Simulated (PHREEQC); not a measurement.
PHREEQC input (ion-association model, wateq4f.dat):

```
SOLUTION_SPECIES
  SO4-2 + 10H+ + 8e- = H2S + 4H2O  # shut off: sulfate is not reduced
    -log_k -100
    -delta_h 0
    -analytic -100
SOLUTION 1
  temp 25
  units mol/kgw
  pH 7 charge
  S(6) 0.03
  Fe(2) 0.03
SOLUTION 2
  temp 25
  units mol/kgw
  pH 7 charge
  Cl 0.021
  S(6) 0.0009
  Al 0.0006
END
SELECTED_OUTPUT 1
  -reset false
  -pH true
  -pe true
  -ionic_strength true
  -water true
  -totals Al Cl Fe S Fe(2) Fe(3) S(-2) S(6)
  -molalities H+ Al+3 Cl- Fe+2 SO4-2 Fe+3 FeOH+2 FeOH+ Fe(OH)3- FeSO4+
    FeCl+2 FeCl2+ FeCl3 FeSO4 AlOH+2 Al(OH)2+ Al(OH)3 Al(OH)4- AlSO4+ Al(SO4)2-
    HSO4- H2S HS- S-2 O2 Fe(OH)2+ Fe(OH)3 Fe(OH)4- Fe(OH)2 FeHSO4+
    OH- FeHSO4+2 Fe(SO4)2- Fe2(OH)2+4 Fe3(OH)4+5 AlHSO4+2 Fe(HS)2 Fe(HS)3- FeCl+
  -saturation_indices Boehmite Basaluminite Melanterite
PRINT
  -reset false
MIX 1
  1 1
  2 0
END
# ... the last block is repeated for the other 10 points of share of solution B
```

Selected output (columns that matter, 10 of 11 rows; share of solution B added in front):

```
share of solution B	pH	mu	Al	Cl	Fe	S	m_H+	m_Al+3	m_Cl-	m_Fe+2	m_SO4-2	si_Boehmite	si_Basaluminite	si_Melanterite
0	5.9187	0.075778	0	0	0.03	0.03	1.4412e-06	0	0	0.018943	0.018945	-1000	-1000	-1.9922
0.1	3.0034	0.070583	6e-05	0.0021	0.027	0.02709	0.0011818	7.5184e-06	0.0020783	0.017501	0.01671	-5.3815	-18.055	-2.063
0.2	2.6779	0.065399	0.00012	0.0042	0.024	0.02418	0.0024908	1.6531e-05	0.0041594	0.016005	0.014532	-6.0011	-19.933	-2.1435
0.3	2.4762	0.060226	0.00018	0.0063	0.021	0.02127	0.0039475	2.7552e-05	0.0062437	0.014445	0.012418	-6.3687	-21.057	-2.236
0.4	2.3244	0.05506	0.00024	0.0084	0.018	0.01836	0.0055751	4.1366e-05	0.0083318	0.012809	0.010379	-6.6307	-21.868	-2.3445
0.6	2.0908	0.04472	0.00036	0.0126	0.012	0.01254	0.0094528	8.3217e-05	0.012522	0.0092347	0.0065684	-6.9893	-23.008	-2.6366
0.7	1.9933	0.039519	0.00042	0.0147	0.009	0.00963	0.011765	0.00011733	0.014626	0.0072495	0.0048202	-7.1102	-23.416	-2.8483
0.8	1.9035	0.034279	0.00048	0.0168	0.006	0.00672	0.014372	0.00017006	0.016739	0.0050873	0.0031918	-7.1927	-23.729	-3.1502
0.9	1.8196	0.029013	0.00054	0.0189	0.003	0.00381	0.017307	0.00026391	0.018862	0.0026969	0.0016966	-7.2245	-23.945	-3.6654
1	1.7407	0.023956	0.0006	0.021	0	0.0009	0.020583	0.00048176	0.021	0	0.00036425	-7.1673	-24.206	-1000
```

Complexes and solids missing from the database can't appear.
